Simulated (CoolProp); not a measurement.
Saturation properties of CF3OCH3 (HFE-143m) (Tc = 104.8 °C, pc = 3645 kPa, ω = 0.289).

Values from CoolProp's reference Helmholtz-energy equation of state, Akasaka 2012.

```tsv
T (°C)	p (kPa)	liquid density (kg/m³)	vapour density (kg/m³)	enthalpy of vaporisation (kJ/kg)
16.25	440.9	1120	21.09	185.3
19.05	480.7	1111	22.98	183.0
21.85	523.2	1102	25.00	180.6
24.65	568.5	1093	27.16	178.2
27.35	614.8	1084	29.40	175.8
30.15	665.8	1074	31.88	173.3
32.95	720.0	1065	34.53	170.7
35.75	777.3	1055	37.38	168.0
38.45	835.8	1045	40.30	165.4
41.25	899.9	1035	43.55	162.6
44.05	967.5	1024	47.03	159.7
46.85	1039	1013	50.76	156.7
49.55	1111	1002	54.61	153.8
```

It boils at -23.6 °C under 1 atm.
